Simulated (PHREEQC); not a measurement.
Part of a PHREEQC output (ion-association model, phreeqc.dat) (species under 1e-09 mol/kgw left out):

```
Initial solution 1.

-----------------------------Solution composition------------------------------

	Elements           Molality       Moles

	F                 2.130e-02   2.130e-02
	N(-3)             7.100e-03   7.100e-03
	Si                3.550e-03   3.550e-03

----------------------------Description of solution----------------------------

                                       pH  =   3.204      Charge balance
                                       pe  =   4.000
    Specific Conductance (µS/cm,  25°C)  = 803
                        Density (g/cm³)  =   0.99741
                               Volume (L)  =   1.00327
                        Activity of water  =   1.000
                 Ionic strength (mol/kgw)  =   1.079e-02
                       Mass of water (kg)  =   1.000e+00
                 Total alkalinity (eq/kg)  =  -1.420e-02
                       Temperature (°C)  =  25.00
                  Electrical balance (eq)  =  -1.531e-12
 Percent error, 100*(Cat-|An|)/(Cat+|An|)  =  -0.00
                               Iterations  =   7
                                  Total H  = 1.110452e+02
                                  Total O  = 5.550839e+01

----------------------------Distribution of species----------------------------

                                               Log       Log       Log    mole V
   Species          Molality    Activity  Molality  Activity     Gamma  cm³/mol

   H+              6.864e-04   6.252e-04    -3.163    -3.204    -0.041      0.00
   H2O             5.551e+01   9.998e-01     1.744    -0.000     0.000     18.07
F             2.130e-02
   SiF6-2          3.006e-03   1.981e-03    -2.522    -2.703    -0.181     42.84
   F-              1.764e-03   1.582e-03    -2.753    -2.801    -0.047     -1.25
   HF              1.480e-03   1.484e-03    -2.830    -2.829     0.001     12.50
   HF2-            1.002e-05   9.007e-06    -4.999    -5.045    -0.046     22.13
N(-3)         7.100e-03
   NH4+            7.100e-03   6.345e-03    -2.149    -2.198    -0.049     18.02
   NH3             5.769e-09   5.784e-09    -8.239    -8.238     0.001     24.42
Si            3.550e-03
   SiF6-2          3.006e-03   1.981e-03    -2.522    -2.703    -0.181     42.84
   H4SiO4          5.441e-04   5.454e-04    -3.264    -3.263     0.001     52.08

------------------------------Saturation indices-------------------------------

  Phase               SI** log IAP   log K(298 K,   1 atm)

  Chalcedony        0.29     -3.26   -3.55  SiO2
  H2(g)           -14.46    -17.56   -3.10  H2
  H2O(g)           -1.50     -0.00    1.50  H2O
  NH3(g)          -10.03     -8.24    1.80  NH3
  O2(g)           -54.37    -57.26   -2.89  O2
  Quartz            0.72     -3.26   -3.98  SiO2
  SiO2(a)          -0.55     -3.26   -2.71  SiO2

**For a gas, SI = log10(fugacity). Fugacity = pressure * phi / 1 atm.
  For ideal gases, phi = 1.
```

Task: What share of the Si does its main species hold, and what mean charge does dissolved Si carry?

Result: SiF6-2 holds 85 % of the Si; over all its species the charge per Si is -1.69.

Precipitation was switched off in this run. Examples of supersaturated solids here: Quartz (slow to form), Chalcedony (slow to form). Others may be too. SiF6-2 is the database's only silicon fluoride. Rows of some solids may be left out of the saturation table. The pe isn't typed and stays at its default of 4, so the indices of metals, sulfur and redox gases mean little. The printed conductance leaves out ions that have no diffusion coefficient in the database.
